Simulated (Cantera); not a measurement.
Feed: 1 mol CHF3, 1.2 mol H2, at 1873.15 K and 7.50 Torr.

These are equilibrium values from Cantera (NASA tables, ideal gas, pure condensed phases), not measurements of a reactor. Candidate condensed phases: C, C6H6, C7H8, C8H18; 95 gas species. The numbers say what is thermodynamically allowed, not how fast it happens.

Base state: HF 0.937, H2 0.0616, H 0.00160, C2H2 (acetylene) 1.93e-5 (mole fractions); condensed: C(graphite).

What changes in the equilibrium state with this change: CHF3 replaced by CH3Cl?


| species | before | after |
|---|---|---|
| H2 | 0.0616 | 0.683 |
| HCl | 0 | 0.310 |
| H | 0.00160 | 0.00534 |
| HF | 0.937 | 0 |
| Cl | 0 | 0.00183 |
| C2H2 (acetylene) | 1.93e-5 | 0.000213 |
| C(graphite), mol | 1.000 | 0.999 |
